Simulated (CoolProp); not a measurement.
Vapour-liquid equilibrium of R134a (1) + CF3OCH3 (HFE-143m) (2) at 318.7 K; x and y are mole fractions of (1).

Computed with CoolProp (multi-fluid Helmholtz-energy mixture model, Tillner-Roth 1994 and Akasaka 2012; pair parameters Bell 2016).

```csv
x,bubble pressure (bar),y at the bubble point,dew pressure at overall composition x (bar),liquid density (mol/L)
0.05,10.17,0.058,10.15,10.21
0.2,10.50,0.223,10.45,10.32
0.35,10.79,0.379,10.74,10.43
0.5,11.05,0.528,11.00,10.55
0.65,11.29,0.673,11.26,10.68
0.8,11.51,0.814,11.49,10.81
0.95,11.70,0.954,11.70,10.95
```

No azeotrope shows between x = 0.05 and 0.95.

The pair parameters rest on a limited set of measurements; away from them the model extrapolates.
